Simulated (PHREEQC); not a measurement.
Dissolve 0.19 mol KI, 0.26 mol NaOH and 0.001 mol ZnSO4 per kg of water at 17 °C. Closed to the air; pH follows from the charge balance.

Model: ion-association model, wateq4f.dat, run in PHREEQC.

```csv
quantity,before,after
pH,13.50,13.50
ionic strength (mol/kgw),0.451,0.451
SO4-2 (mol/kgw),0.000663,0.000678
NaSO4- (mol/kgw),0.000182,0.000322
SI of Mirabilite (Na2SO4:10H2O),-3.87,-3.39
```

What was changed between the two runs?
(A) NaOH replaced by Na2SO4 at the same molality
(B) 0.0049 mol/kgw CdI2 added
(C) NaOH from 0.26 to 2.6 mol/kgw
(D) KI replaced by NaI at the same molality
(E) KI left out

D, KI replaced by NaI at the same molality

Precipitation was switched off in this run.
